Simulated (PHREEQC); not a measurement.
Part of a PHREEQC output (ion-association model, wateq4f.dat) (species under 1e-09 mol/kgw left out):

```
Initial solution 1.

-----------------------------Solution composition------------------------------

	Elements           Molality       Moles

	Cl                3.300e-02   3.300e-02
	Fe(3)             1.100e-02   1.100e-02
	Na                1.740e-01   1.740e-01
	S(6)              8.700e-03   8.700e-03
	Se(6)             8.700e-02   8.700e-02

----------------------------Description of solution----------------------------

                                       pH  =   2.135      Charge balance
                                       pe  =   4.000
                        Activity of water  =   0.995
                 Ionic strength (mol/kgw)  =   3.007e-01
                       Mass of water (kg)  =   1.000e+00
                 Total alkalinity (eq/kg)  =  -3.940e-02
                       Temperature (°C)  =  20.00
                  Electrical balance (eq)  =   1.439e-12
 Percent error, 100*(Cat-|An|)/(Cat+|An|)  =   0.00
                               Iterations  =  10
                                  Total H  = 1.110335e+02
                                  Total O  = 5.589085e+01

----------------------------Distribution of species----------------------------

                                               Log       Log       Log    mole V
   Species          Molality    Activity  Molality  Activity     Gamma  cm³/mol

   H+              9.349e-03   7.325e-03    -2.029    -2.135    -0.106      0.00
   H2O             5.551e+01   9.946e-01     1.744    -0.002     0.000     18.05
Cl            3.300e-02
   Cl-             3.202e-02   2.186e-02    -1.495    -1.660    -0.166     (0)
   FeCl+2          9.078e-04   2.364e-04    -3.042    -3.626    -0.584     (0)
   FeCl2+          3.688e-05   2.712e-05    -4.433    -4.567    -0.133     (0)
   FeCl3           5.532e-08   5.929e-08    -7.257    -7.227     0.030     (0)
Fe(3)         1.100e-02
   FeSO4+          4.209e-03   3.007e-03    -2.376    -2.522    -0.146     (0)
   Fe+3            3.782e-03   4.207e-04    -2.422    -3.376    -0.954     (0)
   FeOH+2          1.050e-03   2.734e-04    -2.979    -3.563    -0.584     (0)
   FeCl+2          9.078e-04   2.364e-04    -3.042    -3.626    -0.584     (0)
   Fe2(OH)2+4      3.395e-04   2.483e-06    -3.469    -5.605    -2.136     (0)
   FeHSO4+2        2.028e-04   5.931e-05    -3.693    -4.227    -0.534     (0)
   Fe(SO4)2-       6.396e-05   4.703e-05    -4.194    -4.328    -0.133     (0)
   FeCl2+          3.688e-05   2.712e-05    -4.433    -4.567    -0.133     (0)
   Fe3(OH)4+5      1.828e-05   8.409e-09    -4.738    -8.075    -3.337     (0)
   Fe(OH)2+        1.402e-05   1.014e-05    -4.853    -4.994    -0.141     (0)
   FeCl3           5.532e-08   5.929e-08    -7.257    -7.227     0.030     (0)
Na            1.740e-01
   Na+             1.734e-01   1.260e-01    -0.761    -0.900    -0.139     (0)
   NaSO4-          6.165e-04   4.458e-04    -3.210    -3.351    -0.141     (0)
S(6)          8.700e-03
   FeSO4+          4.209e-03   3.007e-03    -2.376    -2.522    -0.146     (0)
   SO4-2           2.879e-03   7.294e-04    -2.541    -3.137    -0.596     (0)
   HSO4-           6.644e-04   4.668e-04    -3.178    -3.331    -0.153     (0)
   NaSO4-          6.165e-04   4.458e-04    -3.210    -3.351    -0.141     (0)
   FeHSO4+2        2.028e-04   5.931e-05    -3.693    -4.227    -0.534     (0)
   Fe(SO4)2-       6.396e-05   4.703e-05    -4.194    -4.328    -0.133     (0)
Se(6)         8.700e-02
   SeO4-2          7.799e-02   2.281e-02    -1.108    -1.642    -0.534     (0)
   HSeO4-          9.014e-03   6.629e-03    -2.045    -2.179    -0.133     (0)

------------------------------Saturation indices-------------------------------

  Phase               SI** log IAP   log K(293 K,   1 atm)

  Fe(OH)2.7Cl.3     4.92      1.88   -3.04  Fe(OH)2.7Cl0.3
  Fe(OH)3(a)       -1.87      3.02    4.89  Fe(OH)3
  Goethite          3.84      3.02   -0.82  FeOOH
  H2(g)           -12.27    -15.40   -3.13  H2
  H2O(g)           -1.64     -0.00    1.64  H2O
  Halite           -4.13     -2.56    1.57  NaCl
  Hematite          9.67      6.05   -3.62  Fe2O3
  Jarosite-Na       0.32     -4.50   -4.83  NaFe3(SO4)2(OH)6
  JarositeH        -1.04     -5.74   -4.70  (H3O)Fe3(SO4)2(OH)6
  Maghemite        -0.33      6.05    6.39  Fe2O3
  Mirabilite       -3.61     -4.96   -1.35  Na2SO4:10H2O
  O2(g)           -60.37    -63.23   -2.85  O2
  Thenardite       -4.76     -4.94   -0.17  Na2SO4

**For a gas, SI = log10(fugacity). Fugacity = pressure * phi / 1 atm.
  For ideal gases, phi = 1.
```

### Question
What share of the Se does its main species hold, and what mean charge does dissolved Se carry?

### Answer
SeO4-2 holds 90 % of the Se; over all its species the charge per Se is -1.90.

This is a speciation only: nothing precipitates in the calculation. Saturation is exceeded, for instance for Jarosite-Na, Hematite (slow to form); the values hold only as long as no solid forms. Rows of some solids may be left out of the saturation table. The pe isn't typed and stays at its default of 4, so the indices of metals, sulfur and redox gases mean little.
